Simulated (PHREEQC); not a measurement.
Part of a PHREEQC output (ion-association model, wateq4f.dat) (species under 1e-09 mol/kgw left out):

```
Initial solution 1.

-----------------------------Solution composition------------------------------

	Elements           Molality       Moles

	Cl                3.800e-03   3.800e-03
	K                 2.000e-03   2.000e-03
	N(-3)             3.800e-03   3.800e-03
	P                 1.000e-03   1.000e-03

----------------------------Description of solution----------------------------

                                       pH  =   7.703      Charge balance
                                       pe  =   4.000
                        Activity of water  =   1.000
                 Ionic strength (mol/kgw)  =   6.418e-03
                       Mass of water (kg)  =   1.000e+00
                 Total alkalinity (eq/kg)  =   1.000e-03
                       Temperature (°C)  =  35.00
                  Electrical balance (eq)  =   3.883e-12
 Percent error, 100*(Cat-|An|)/(Cat+|An|)  =   0.00
                               Iterations  =   7
                                  Total H  = 1.110286e+02
                                  Total O  = 5.551022e+01

----------------------------Distribution of species----------------------------

                                               Log       Log       Log    mole V
   Species          Molality    Activity  Molality  Activity     Gamma  cm³/mol

   OH-             1.130e-06   1.035e-06    -5.947    -5.985    -0.038     (0)
   H+              2.142e-08   1.983e-08    -7.669    -7.703    -0.034      0.00
   H2O             5.551e+01   9.998e-01     1.744    -0.000     0.000     18.12
Cl            3.800e-03
   Cl-             3.800e-03   3.482e-03    -2.420    -2.458    -0.038     (0)
K             2.000e-03
   K+              1.998e-03   1.831e-03    -2.699    -2.737    -0.038     (0)
   KHPO4-          2.236e-06   2.057e-06    -5.650    -5.687    -0.036     (0)
N(-3)         3.800e-03
   NH4+            3.612e-03   3.313e-03    -2.442    -2.480    -0.038     (0)
   NH3             1.884e-04   1.884e-04    -3.725    -3.725     0.000     (0)
P             1.000e-03
   HPO4-2          8.082e-04   5.762e-04    -3.092    -3.239    -0.147     (0)
   H2PO4-          1.895e-04   1.743e-04    -3.722    -3.759    -0.036     (0)
   KHPO4-          2.236e-06   2.057e-06    -5.650    -5.687    -0.036     (0)
   PO4-3           3.403e-08   1.589e-08    -7.468    -7.799    -0.331     (0)

------------------------------Saturation indices-------------------------------

  Phase               SI** log IAP   log K(308 K,   1 atm)

  H2(g)           -23.41    -26.60   -3.19  H2
  H2O(g)           -1.26     -0.00    1.26  H2O
  NH3(g)           -5.30     -3.72    1.58  NH3
  O2(g)           -33.11    -36.06   -2.96  O2

**For a gas, SI = log10(fugacity). Fugacity = pressure * phi / 1 atm.
  For ideal gases, phi = 1.
```

Problem. What share of the P does its main species hold, and what mean charge does dissolved P carry?

Solution. HPO4-2 holds 81 % of the P; over all its species the charge per P is -1.81.

Precipitation was switched off in this run. H3PO4, which wateq4f.dat lacks, is added to it with the constant of phreeqc.dat. Rows of some solids may be left out of the saturation table. The pe isn't typed and stays at its default of 4, so the indices of metals, sulfur and redox gases mean little. Solids whose constants lack an enthalpy keep their 25 °C log K in the table.
